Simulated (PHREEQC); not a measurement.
PHREEQC input (ion-association model, phreeqc.dat):

```
SOLUTION 1
  temp 20
  units mol/kgw
  pH 7 charge
  Cl 0.0555
  Fe(3) 0.0015
  S(6) 0.000797
  Mg 0.00074
  Na 0.000114
  C(4) 1 CO2(g) -3.4
END
```

Output (species under 1e-10 mol/kgw left out):

```
Initial solution 1.

-----------------------------Solution composition------------------------------

	Elements           Molality       Moles

	C(4)              1.538e-05   1.538e-05  Equilibrium with CO2(g)
	Cl                5.550e-02   5.550e-02
	Fe(3)             1.500e-03   1.500e-03
	Mg                7.400e-04   7.400e-04
	Na                1.140e-04   1.140e-04
	S(6)              7.970e-04   7.970e-04

----------------------------Description of solution----------------------------

                                       pH  =   1.367      Charge balance
                                       pe  =   4.000
    Specific Conductance (µS/cm,  20°C)  = 16874
                        Density (g/cm³)  =   0.99941
                               Volume (L)  =   1.00280
                        Activity of water  =   0.998
                 Ionic strength (mol/kgw)  =   5.943e-02
                       Mass of water (kg)  =   1.000e+00
                 Total alkalinity (eq/kg)  =  -5.400e-02
                       Total CO2 (mol/kg)  =   1.538e-05
                       Temperature (°C)  =  20.00
                  Electrical balance (eq)  =   6.463e-15
 Percent error, 100*(Cat-|An|)/(Cat+|An|)  =   0.00
                               Iterations  =  27
                                  Total H  = 1.110635e+02
                                  Total O  = 5.550948e+01

----------------------------Distribution of species----------------------------

                                               Log       Log       Log    mole V
   Species          Molality    Activity  Molality  Activity     Gamma  cm³/mol

   H+              5.062e-02   4.291e-02    -1.296    -1.367    -0.072      0.00
   H2O             5.551e+01   9.982e-01     1.744    -0.001     0.000     18.05
C(4)          1.538e-05
   CO2             1.538e-05   1.559e-05    -4.813    -4.807     0.006     34.19
   HCO3-           1.836e-10   1.505e-10    -9.736    -9.822    -0.086     24.61
Cl            5.550e-02
   Cl-             5.495e-02   4.420e-02    -1.260    -1.355    -0.095     18.10
   FeCl+2          4.364e-04   1.938e-04    -3.360    -3.713    -0.352     (0)
   FeCl2+          5.508e-05   4.496e-05    -4.259    -4.347    -0.088     (0)
   FeCl3           1.960e-07   1.987e-07    -6.708    -6.702     0.006     (0)
Fe(3)         1.500e-03
   Fe+3            7.543e-04   1.706e-04    -3.122    -3.768    -0.646     (0)
   FeCl+2          4.364e-04   1.938e-04    -3.360    -3.713    -0.352     (0)
   FeSO4+          1.728e-04   1.411e-04    -3.763    -3.851    -0.088     (0)
   FeCl2+          5.508e-05   4.496e-05    -4.259    -4.347    -0.088     (0)
   FeOH+2          4.276e-05   1.899e-05    -4.369    -4.721    -0.352     (0)
   FeHSO4+2        3.738e-05   1.630e-05    -4.427    -4.788    -0.360     (0)
   Fe2(OH)2+4      3.314e-07   1.198e-08    -6.480    -7.921    -1.442     (0)
   Fe(SO4)2-       3.141e-07   2.553e-07    -6.503    -6.593    -0.090     (0)
   FeCl3           1.960e-07   1.987e-07    -6.708    -6.702     0.006     (0)
   Fe(OH)2+        1.471e-07   1.206e-07    -6.832    -6.919    -0.086     (0)
Mg            7.400e-04
   Mg+2            7.341e-04   3.428e-04    -3.134    -3.465    -0.331    -21.11
   MgSO4           5.867e-06   5.948e-06    -5.232    -5.226     0.006      5.63
Na            1.140e-04
   Na+             1.140e-04   9.303e-05    -3.943    -4.031    -0.088     -1.46
   NaSO4-          4.645e-08   3.809e-08    -7.333    -7.419    -0.086     15.73
S(6)          7.970e-04
   HSO4-           3.893e-04   3.164e-04    -3.410    -3.500    -0.090     40.09
   SO4-2           1.910e-04   8.438e-05    -3.719    -4.074    -0.355     14.56
   FeSO4+          1.728e-04   1.411e-04    -3.763    -3.851    -0.088     (0)
   FeHSO4+2        3.738e-05   1.630e-05    -4.427    -4.788    -0.360     (0)
   MgSO4           5.867e-06   5.948e-06    -5.232    -5.226     0.006      5.63
   Fe(SO4)2-       3.141e-07   2.553e-07    -6.503    -6.593    -0.090     (0)
   NaSO4-          4.645e-08   3.809e-08    -7.333    -7.419    -0.086     15.73

------------------------------Saturation indices-------------------------------

  Phase               SI** log IAP   log K(293 K,   1 atm)

  CO2(g)           -3.40     -4.81   -1.41  CO2	 Pressure   0.0 atm, phi 1.000
  Fe(OH)3(a)       -4.56      0.33    4.89  Fe(OH)3
  Goethite          1.15      0.33   -0.82  FeOOH
  H2(g)           -10.77    -13.86   -3.09  H2
  H2O(g)           -1.63     -0.00    1.63  H2O
  Halite           -6.95     -5.39    1.57  NaCl
  Hematite          4.29      0.67   -3.62  Fe2O3
  O2(g)           -63.44    -66.30   -2.85  O2

**For a gas, SI = log10(fugacity). Fugacity = pressure * phi / 1 atm.
  For ideal gases, phi = 1.
```

This is a speciation only: nothing precipitates in the calculation. The solution is supersaturated, for example in Hematite (slow to form), Goethite (slow to form), so a real one may precipitate; this is no full list. Rows of some solids may be left out of the saturation table. The pe isn't typed and stays at its default of 4, so the indices of metals, sulfur and redox gases mean little. The printed conductance leaves out ions that have no diffusion coefficient in the database.
